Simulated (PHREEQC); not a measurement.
Predominance of Fe at 25 °C: total Fe 6e-05 mol/kgw, in an inert sodium salt; pH is set by adding NaOH or an inert acid, and the ionic strength runs from 0.010 to 0.15 mol/kgw over the map. No CO2 enters from the air. The second axis is pe, inside the stability field of water, with full redox equilibrium. Solids allowed: Hematite, Magnetite. Others were left out.  Each point names the form that holds most of the Fe.

Equilibrium calculation in PHREEQC: ion-association model, wateq4f.dat.

Task: At pe = 9.5, how does the predominant form change with pH (grid from 1 to 10, step 1)?

Result: Fe+2 at pH 1 to 2; Hematite (solid) at pH 3 to 10.

Task: At pe = 12.5, how does the predominant form change with pH (grid from 1 to 7, step 1)?

Result: Fe+2 at pH 1; Hematite (solid) at pH 2 to 7.

Phases and species missing from the database can't appear, and slow reactions may keep a real system off this map.  Solid Fe(OH)2 and iron metal are not in the database.
